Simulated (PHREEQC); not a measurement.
Part of a PHREEQC output (ion-association model, wateq4f.dat) (species under 1e-09 mol/kgw left out):

```
Initial solution 1.

-----------------------------Solution composition------------------------------

	Elements           Molality       Moles

	Na                1.800e-02   1.800e-02
	P                 1.800e-02   1.800e-02
	S(6)              2.300e-03   2.300e-03

----------------------------Description of solution----------------------------

                                       pH  =   2.826      Charge balance
                                       pe  =   4.000
                        Activity of water  =   0.999
                 Ionic strength (mol/kgw)  =   2.161e-02
                       Mass of water (kg)  =   1.000e+00
                 Total alkalinity (eq/kg)  =  -4.600e-03
                       Temperature (°C)  =  20.00
                  Electrical balance (eq)  =  -1.147e-11
 Percent error, 100*(Cat-|An|)/(Cat+|An|)  =  -0.00
                               Iterations  =   9
                                  Total H  = 1.110530e+02
                                  Total O  = 5.558742e+01

----------------------------Distribution of species----------------------------

                                               Log       Log       Log    mole V
   Species          Molality    Activity  Molality  Activity     Gamma  cm³/mol

   H+              1.683e-03   1.494e-03    -2.774    -2.826    -0.052      0.00
   H2O             5.551e+01   9.993e-01     1.744    -0.000     0.000     18.05
Na            1.800e-02
   Na+             1.790e-02   1.556e-02    -1.747    -1.808    -0.061     (0)
   NaSO4-          1.007e-04   8.789e-05    -3.997    -4.056    -0.059     (0)
   NaHPO4-         1.870e-08   1.633e-08    -7.728    -7.787    -0.059     (0)
P             1.800e-02
   H2PO4-          1.526e-02   1.332e-02    -1.817    -1.876    -0.059     (0)
   H3PO4           2.743e-03   2.757e-03    -2.562    -2.560     0.002     (0)
   HPO4-2          9.342e-07   5.380e-07    -6.030    -6.269    -0.240     (0)
   NaHPO4-         1.870e-08   1.633e-08    -7.728    -7.787    -0.059     (0)
S(6)          2.300e-03
   SO4-2           2.025e-03   1.164e-03    -2.694    -2.934    -0.241     (0)
   HSO4-           1.748e-04   1.519e-04    -3.757    -3.819    -0.061     (0)
   NaSO4-          1.007e-04   8.789e-05    -3.997    -4.056    -0.059     (0)

------------------------------Saturation indices-------------------------------

  Phase               SI** log IAP   log K(293 K,   1 atm)

  H2(g)           -13.65    -16.78   -3.13  H2
  H2O(g)           -1.64     -0.00    1.64  H2O
  Mirabilite       -5.20     -6.55   -1.35  Na2SO4:10H2O
  O2(g)           -57.61    -60.46   -2.85  O2
  Thenardite       -6.38     -6.55   -0.17  Na2SO4

**For a gas, SI = log10(fugacity). Fugacity = pressure * phi / 1 atm.
  For ideal gases, phi = 1.
```

What share of the S does its main species hold, and what mean charge does dissolved S carry?

SO4-2 holds 88 % of the S; over all its species the charge per S is -1.88.

Precipitation was switched off in this run. Species that the database lacks are ignored. H3PO4, which wateq4f.dat lacks, is added to it with the constant of phreeqc.dat. Rows of some solids may be left out of the saturation table. The pe isn't typed and stays at its default of 4, so the indices of metals, sulfur and redox gases mean little.
